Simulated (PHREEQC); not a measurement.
Part of a PHREEQC output (ion-association model, phreeqc.dat) (species under 1e-09 mol/kgw left out):

```
Initial solution 1.

-----------------------------Solution composition------------------------------

	Elements           Molality       Moles

	Br                1.300e-02   1.300e-02
	Cl                1.000e-02   1.000e-02
	K                 2.300e-02   2.300e-02
	Mg                2.200e-03   2.200e-03
	S(6)              2.200e-03   2.200e-03

----------------------------Description of solution----------------------------

                                       pH  =   6.933      Charge balance
                                       pe  =   4.000
    Specific Conductance (µS/cm,  25°C)  = 3463
                        Density (g/cm³)  =   1.00109
                               Volume (L)  =   1.00146
                        Activity of water  =   0.999
                 Ionic strength (mol/kgw)  =   3.057e-02
                       Mass of water (kg)  =   1.000e+00
                 Total alkalinity (eq/kg)  =  -1.017e-18
                       Temperature (°C)  =  25.00
                           Pressure (atm)  = 50.00
                  Electrical balance (eq)  =  -8.674e-19
 Percent error, 100*(Cat-|An|)/(Cat+|An|)  =  -0.00
                               Iterations  =   4
                                  Total H  = 1.110124e+02
                                  Total O  = 5.551502e+01

----------------------------Distribution of species----------------------------

                                               Log       Log       Log    mole V
   Species          Molality    Activity  Molality  Activity     Gamma  cm³/mol

   H+              1.336e-07   1.167e-07    -6.874    -6.933    -0.059      0.00
   OH-             1.074e-07   9.053e-08    -6.969    -7.043    -0.074     -3.76
   H2O             5.551e+01   9.991e-01     1.744    -0.000     0.000     18.03
Br            1.300e-02
   Br-             1.300e-02   1.092e-02    -1.886    -1.962    -0.076     24.78
Cl            1.000e-02
   Cl-             1.000e-02   8.451e-03    -2.000    -2.073    -0.073     18.24
K             2.300e-02
   K+              2.285e-02   1.929e-02    -1.641    -1.715    -0.074      9.29
   KSO4-           1.490e-04   1.274e-04    -3.827    -3.895    -0.068     34.15
Mg            2.200e-03
   Mg+2            1.967e-03   1.070e-03    -2.706    -2.971    -0.264    -21.03
   MgSO4           2.332e-04   2.348e-04    -3.632    -3.629     0.003      5.98
   MgOH+           3.839e-08   3.307e-08    -7.416    -7.481    -0.065     (0)
S(6)          2.200e-03
   SO4-2           1.818e-03   9.591e-04    -2.740    -3.018    -0.278     14.82
   MgSO4           2.332e-04   2.348e-04    -3.632    -3.629     0.003      5.98
   KSO4-           1.490e-04   1.274e-04    -3.827    -3.895    -0.068     34.15
   HSO4-           1.218e-08   1.034e-08    -7.914    -7.985    -0.071     40.30

------------------------------Saturation indices-------------------------------

  Phase               SI** log IAP   log K(298 K,  50 atm)

  H2(g)           -21.91    -25.04   -3.13  H2
  H2O(g)           -1.49     -0.00    1.49  H2O
  O2(g)           -39.43    -42.34   -2.92  O2
  Sylvite          -4.70     -3.79    0.91  KCl

**For a gas, SI = log10(fugacity). Fugacity = pressure * phi / 1 atm.
  For ideal gases, phi = 1.
```

Task: What share of the Mg does its main species hold, and what mean charge does dissolved Mg carry?

Result: Mg+2 holds 89 % of the Mg; over all its species the charge per Mg is 1.79.

No solid was allowed to form. Under pressure, the constants of complexes without a molar volume in the database are unreliable. Rows of some solids may be left out of the saturation table. The pe isn't typed and stays at its default of 4, so the indices of metals, sulfur and redox gases mean little. Solids without a molar volume get a wrong pressure term in the table.
